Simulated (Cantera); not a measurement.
Predominance diagram of Mg at 327 °C against the partial pressures of O2 and Cl2 (log10, bar). Cantera with NASA thermochemical tables; ideal gases at 1 bar, condensed phases pure. Candidates: Mg(s), MgCl2(s), MgO(s). Only these pure phases compete in this equilibrium. Not in the tables: oxide halides.

```
log p(Cl2) \ log p(O2)
        columns: -23, -21.3, -19.6, -17.9, -16.1, -14.4, -12.7, -11, -9.3, -7.6, -5.9, -4.1, -2.4, -0.7, 1
      1  A A A A A A A A A A A A A A A
   -1.1  A A A A A A A A A A A A A B B
   -3.2  A A A A A A A A A A A B B B B
   -5.3  A A A A A A A A B B B B B B B
   -7.4  A A A A A A B B B B B B B B B
   -9.5  A A A A B B B B B B B B B B B
  -11.5  A B B B B B B B B B B B B B B
  -13.6  B B B B B B B B B B B B B B B
  -15.7  B B B B B B B B B B B B B B B
  -17.8  B B B B B B B B B B B B B B B
  -19.9  B B B B B B B B B B B B B B B
    -22  B B B B B B B B B B B B B B B
```

A: MgCl2(s); B: MgO(s).
